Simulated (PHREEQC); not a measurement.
# Acid mine or pickling water

A made-up water analysis in mmol/kgw, 65 °C, pH 2.88, pe 12.7:

```json
[
 {"constituent": "Na", "mmol/kgw": "78.8"},
 {"constituent": "K", "mmol/kgw": "0.195"},
 {"constituent": "Ca", "mmol/kgw": "3.48"},
 {"constituent": "Mg", "mmol/kgw": "6.75"},
 {"constituent": "Cl", "mmol/kgw": "36.6"},
 {"constituent": "S(6)", "mmol/kgw": "43.5"},
 {"constituent": "Zn", "mmol/kgw": "1.24"},
 {"constituent": "B", "mmol/kgw": "0.0402"},
 {"constituent": "Al", "mmol/kgw": "9.94"},
 {"constituent": "F", "mmol/kgw": "0.3"}
]
```

Cl is adjusted to close the charge balance.
Valence states are taken as typed.

All values are PHREEQC results (ion-association model, wateq4f.dat), not measurements.

Q: Give the saturation index SI = log(IAP/K) of Gibbsite (Al(OH)3), Gypsum (CaSO4:2H2O), Halite (NaCl), Mirabilite (Na2SO4:10H2O), Al(OH)3(a) (Al(OH)3), Boehmite (AlOOH), Goslarite (ZnSO4:7H2O), before anything precipitates. Which could form?

A: Gibbsite -1.32; Gypsum -0.65; Halite -4.35; Mirabilite -5.21; Al(OH)3(a) -3.69; Boehmite -1.32; Goslarite -4.18. All of them are undersaturated. (pH 2.88.)

Away from 25 °C the constants follow the database's enthalpies or fits; those with neither stay at their 25 °C values. Real BF4- forms and hydrolyses slowly; the run takes it at equilibrium. Fluoro complexes past AlF4- and FeF3 are missing from the database.

A positive SI says that a solid can form, not how fast.
